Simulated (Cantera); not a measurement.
Input: 1 mol NF₃, 5 mol H₂O, at 725 K and 0.133 bar.

Method: chemical equilibrium by Gibbs-energy minimisation in Cantera with the NASA 1993 tables (ideal gas, pure condensed phases). Candidate condensed phases: H₂O; 40 gas species. Kinetics and transport are ignored.

Base state: H₂O 0.452, HF 0.387, O₂ 0.0968, N₂ 0.0645 (mole fractions); condensed: gas only.

Task: What changes in the equilibrium state with this change: NF₃ replaced by CO₂?

Result: 
| species | before | after |
|---|---|---|
| H₂O | 0.452 | 0.833 |
| CO₂ | 0 | 0.167 |
| HF | 0.387 | 0 |
| O₂ | 0.0968 | <1e-9 |
| N₂ | 0.0645 | 0 |
Further candidate phases: C, C₆H₆, C₇H₈, C₈H₁₈.

Task: What changes in the equilibrium state with this change: NF₃ replaced by SF₆?

Result: 
| species | before | after |
|---|---|---|
| HF | 0.387 | 0.661 |
| H₂O | 0.452 | 0.220 |
| SO₃ | 0 | 0.0914 |
| N₂ | 0.0645 | 0 |
| SO₂ | 0 | 0.0170 |
| O₂ | 0.0968 | 0.00851 |
| HSO₃F | 0 | 0.00117 |
| H₂SO₄ | 0 | 0.000763 |
| SO₂F₂ | 0 | 5.09e-5 |
Further candidate phases: H₂SO₄, S.

Task: What changes in the equilibrium state with this change: temperature from 725 K to 2973 K?

Result: 
```
species   before    after
-------  -------  -------
HF         0.387    0.313
H₂O        0.452    0.193
H          <1e-9    0.110
OH         <1e-9   0.0899
O          <1e-9   0.0792
H₂         <1e-9   0.0769
N₂        0.0645   0.0491
O₂        0.0968   0.0787
F          <1e-9  0.00265
NO       9.40e-8  0.00706
HO₂        <1e-9  1.63e-5
```
